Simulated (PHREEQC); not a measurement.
A PHREEQC input (ion-association model, phreeqc.dat):

```
SOLUTION 1
  temp 20
  units mg/kgw
  pH 6.45
  pe -1.5
  Na 148
  K 544
  Ca 862
  Mg 124
  Cl 1280
  S(6) 866 as SO4
  Alkalinity 1220 as HCO3 charge
  Sr 1.05
END
USE solution 1
EQUILIBRIUM_PHASES 1
  Celestite 0 0
  CO2(g) -2.5 10
END
```

It stops with these messages:

```
ERROR: Alkalinity cannot be used with charge balance or solution phase boundary constraints.
ERROR: Program terminating due to input errors.
```

The fault: charge balance asked on alkalinity. The line should read `as HCO3` where the input has `as HCO3 charge`. With the mend the run ends at pH 8.37 and ionic strength 0.0894 mol/kgw.
